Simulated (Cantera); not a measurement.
# FeS2 + H2S + O2 (roasting and sulfation)

A closed system holds: 1 mol FeS2, 0.091 mol H2S, a varied amount of O2, at 75.0 Torr.

These are equilibrium values from Cantera (NASA tables, ideal gas, pure condensed phases), not measurements of a reactor. Candidate condensed phases: Fe, FeO, Fe(OH)2, Fe(OH)3, FeS, FeSO4, FeS2, Fe2O3, Fe2(SO4)3, Fe3O4, H2O, H2SO4, S; 22 gas species. Mutual solubility and eutectic melting of coexisting phases are not modelled. FeS: taken at fixed stoichiometry. The numbers say what is thermodynamically allowed, not how fast it happens.

**Question.** Map the stable condensed phases over T = 625, 675, 725, 775, 825, 875, 925, 975, 1025, 1075, 1125, 1175, 1225 K and n(O2) in mol = 0.17, 0.24, 0.33, 0.47, 0.65, 0.91, 1.3, 1.8, 2.5, 3.5, 4.8, 6.8.

**Answer.** 
```
T in K \ n(O2) in mol
         0.17 0.24 0.33 0.47 0.65 0.91  1.3  1.8  2.5  3.5  4.8  6.8
   1225     A    A    A    A    A    A    B    B    C    D    D    D
   1175     A    A    A    A    A    A    B    B    C    D    D    D
   1125     A    A    A    A    A    A    B    B    B    D    D    D
   1075     A    A    A    A    A    A    B    B    B    D    D    D
   1025     A    A    A    A    A    A    B    B    B    D    D    D
    975     A    A    A    A    A    A    B    B    B    D    D    D
    925     E    E    E    E    A    A    B    B    B    D    D    D
    875     E    E    E    E    E    E    B    B    B    F    G    F
    825     H    H    H    H    H    H    H    H    H    F    G    G
    775     H    H    H    H    H    H    H    H    H    I    G    G
    725     H    H    H    H    H    H    H    H    H    I    G    G
    675     H    H    H    H    H    H    H    H    H    I    G    G
    625     J    J    J    J    J    J    J    J    J    I    G    G
```
A: FeS; B: FeS + Fe3O4; C: Fe3O4; D: Fe2O3; E: FeS + FeS2; F: Fe2O3 + Fe2(SO4)3; G: Fe2(SO4)3; H: FeS2 + Fe3O4; I: FeSO4 + Fe2(SO4)3; J: FeS2 + Fe2O3.
